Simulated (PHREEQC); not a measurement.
Part of a PHREEQC output (ion-association model, phreeqc.dat) (species under 1e-09 mol/kgw left out):

```
Initial solution 1.

-----------------------------Solution composition------------------------------

	Elements           Molality       Moles

	Ca                2.600e-03   2.600e-03
	Na                2.400e-02   2.400e-02
	P                 1.200e-02   1.200e-02
	S(6)              2.600e-03   2.600e-03

----------------------------Description of solution----------------------------

                                       pH  =   8.231      Charge balance
                                       pe  =   4.000
    Specific Conductance (µS/cm,  25°C)  = 2211
                        Density (g/cm³)  =   0.99900
                               Volume (L)  =   1.00306
                        Activity of water  =   0.999
                 Ionic strength (mol/kgw)  =   3.815e-02
                       Mass of water (kg)  =   1.000e+00
                 Total alkalinity (eq/kg)  =   1.200e-02
                       Temperature (°C)  =  25.00
                  Electrical balance (eq)  =   1.006e-16
 Percent error, 100*(Cat-|An|)/(Cat+|An|)  =   0.00
                               Iterations  =  10
                                  Total H  = 1.110244e+02
                                  Total O  = 5.556462e+01

----------------------------Distribution of species----------------------------

                                               Log       Log       Log    mole V
   Species          Molality    Activity  Molality  Activity     Gamma  cm³/mol

   OH-             2.077e-06   1.722e-06    -5.683    -5.764    -0.081     -3.91
   H+              6.793e-09   5.874e-09    -8.168    -8.231    -0.063      0.00
   H2O             5.551e+01   9.993e-01     1.744    -0.000     0.000     18.07
Ca            2.600e-03
   CaHPO4          1.118e-03   1.127e-03    -2.952    -2.948     0.004     (0)
   Ca+2            8.487e-04   4.299e-04    -3.071    -3.367    -0.295    -17.68
   CaPO4-          5.384e-04   4.541e-04    -3.269    -3.343    -0.074     (0)
   CaSO4           8.940e-05   9.019e-05    -4.049    -4.045     0.004      7.50
   CaH2PO4+        5.901e-06   4.977e-06    -5.229    -5.303    -0.074     (0)
   CaOH+           1.451e-08   1.214e-08    -7.838    -7.916    -0.078     (0)
Na            2.400e-02
   Na+             2.364e-02   1.985e-02    -1.626    -1.702    -0.076     -1.25
   NaHPO4-         2.195e-04   1.852e-04    -3.658    -3.732    -0.074     36.25
   NaSO4-          1.392e-04   1.174e-04    -3.856    -3.930    -0.074     15.19
P             1.200e-02
   HPO4-2          9.580e-03   4.783e-03    -2.019    -2.320    -0.302      7.33
   CaHPO4          1.118e-03   1.127e-03    -2.952    -2.948     0.004     (0)
   CaPO4-          5.384e-04   4.541e-04    -3.269    -3.343    -0.074     (0)
   H2PO4-          5.365e-04   4.525e-04    -3.270    -3.344    -0.074     33.40
   NaHPO4-         2.195e-04   1.852e-04    -3.658    -3.732    -0.074     36.25
   CaH2PO4+        5.901e-06   4.977e-06    -5.229    -5.303    -0.074     (0)
   PO4-3           1.898e-06   3.671e-07    -5.722    -6.435    -0.713    -21.89
S(6)          2.600e-03
   SO4-2           2.371e-03   1.180e-03    -2.625    -2.928    -0.303     15.13
   NaSO4-          1.392e-04   1.174e-04    -3.856    -3.930    -0.074     15.19
   CaSO4           8.940e-05   9.019e-05    -4.049    -4.045     0.004      7.50

------------------------------Saturation indices-------------------------------

  Phase               SI** log IAP   log K(298 K,   1 atm)

  Gypsum           -1.71     -6.30   -4.58  CaSO4:2H2O
  H2(g)           -24.51    -27.61   -3.10  H2
  H2O(g)           -1.50     -0.00    1.50  H2O
  Hydroxyapatite   12.55      9.13   -3.42  Ca5(PO4)3OH
  O2(g)           -34.26    -37.16   -2.89  O2

**For a gas, SI = log10(fugacity). Fugacity = pressure * phi / 1 atm.
  For ideal gases, phi = 1.
```

### Question
What share of the P does its main species hold, and what mean charge does dissolved P carry?

### Answer
HPO4-2 holds 80 % of the P; over all its species the charge per P is -1.70.

No solid was allowed to form. Saturation is exceeded, for instance for Hydroxyapatite; the values hold only as long as no solid forms. Rows of some solids may be left out of the saturation table. The pe isn't typed and stays at its default of 4, so the indices of metals, sulfur and redox gases mean little.
